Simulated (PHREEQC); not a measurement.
Predominance of Fe at 25 °C: total Fe 2e-05 mol/kgw, in an inert sodium salt; pH is set by adding NaOH or an inert acid, and the ionic strength runs from 0.010 to 0.33 mol/kgw over the map. No CO2 enters from the air. The second axis is log10 of total P in mol/kgw; Fe is present as Fe(3), under 0.21 atm of O2. Only these solids could form: Goethite, Strengite.  Each point names the form that holds most of the Fe.

Computed with PHREEQC (ion-association model, wateq4f.dat).

```
log total P | pH from 1 to 9 in steps of 0.67
  -1.2 | b  b  c  c  c  c  a  a  a  a  a  a  a
 -1.62 | b  b  c  c  c  a  a  a  a  a  a  a  a
 -2.03 | b  b  c  c  c  a  a  a  a  a  a  a  a
 -2.45 | b  b  c  c  a  a  a  a  a  a  a  a  a
 -2.87 | b  b  c  a  a  a  a  a  a  a  a  a  a
 -3.28 | b  b  a  a  a  a  a  a  a  a  a  a  a
  -3.7 | b  b  a  a  a  a  a  a  a  a  a  a  a
 -4.12 | d  b  a  a  a  a  a  a  a  a  a  a  a
 -4.53 | d  a  a  a  a  a  a  a  a  a  a  a  a
 -4.95 | d  a  a  a  a  a  a  a  a  a  a  a  a
 -5.37 | d  a  a  a  a  a  a  a  a  a  a  a  a
 -5.78 | d  a  a  a  a  a  a  a  a  a  a  a  a
  -6.2 | d  a  a  a  a  a  a  a  a  a  a  a  a
```

Key: a = Goethite (solid), b = FeH2PO4+2, c = Strengite (solid), d = Fe+3.

Phases and species missing from the database can't appear, and slow reactions may keep a real system off this map. H3PO4, which wateq4f.dat lacks, is added to it with the constant of phreeqc.dat.
